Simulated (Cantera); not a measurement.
A perfectly stirred reactor is fed with CH2O : O2 : N2 = 0.026 : 0.045 : 1 (molar parts), equivalence ratio 0.58, at 1.01 bar; it is held at 1550 K, and followed from long to short residence time.

Computed with Cantera and GRI-Mech 3.0 (53 species, 325 reactions). The temperature is held fixed by assumption; the heat of reaction is taken as removed at once.

x: mole fraction; the columns are a selection and need not sum to one.

```
τ (s)    x CH2O    x O2   x H2O2     x HCN  x C2H4   x C2H    x HO2
------  -------  ------  -------  --------  ------  ------  -------
1.1     6.79e-7  0.0177  1.59e-8    <1e-12  <1e-12  <1e-12  4.17e-7
0.42    1.25e-6  0.0178  2.57e-8    <1e-12  <1e-12  <1e-12  7.33e-7
0.17        [?]  0.0178      [?]    <1e-12  <1e-12  <1e-12      [?]
0.067   3.76e-6  0.0179  5.95e-8    <1e-12  <1e-12  <1e-12  1.88e-6
0.027   6.22e-6  0.0181  8.58e-8    <1e-12  <1e-12  <1e-12  2.74e-6
0.011   1.00e-5  0.0184  1.18e-7    <1e-12  <1e-12  <1e-12  3.73e-6
0.0042      [?]  0.0191      [?]  2.24e-12  <1e-12  <1e-12      [?]
0.0017  2.80e-5  0.0200  1.96e-7  8.06e-12  <1e-12  <1e-12  6.44e-6
```

### Question
Complete the blanks.

### Answer

- 0.17, x CH2O: 2.18e-6
- 0.17, x H2O2: 3.95e-8
- 0.17, x HO2: 1.20e-6
- 0.0042, x CH2O: 1.67e-5
- 0.0042, x H2O2: 1.58e-7
- 0.0042, x HO2: 4.96e-6
